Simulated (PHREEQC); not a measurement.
**Hard or scaling water**

Solution (25 °C): 0.00025 mol/kgw CaSO4, 0.0019 mol/kgw NaHCO3 and 0.038 mol/kgw NaCl. Closed to the air; pH follows from the charge balance.

The numbers come from PHREEQC with the Pitzer model, pitzer.dat.

### Question
Give the saturation index SI = log(IAP/K) of Mirabilite (Na2SO4:10H2O), Gypsum (CaSO4:2H2O), before anything precipitates. Which could form?

### Answer
Mirabilite -5.68; Gypsum -3.30. All of them are undersaturated. (pH 8.15.)
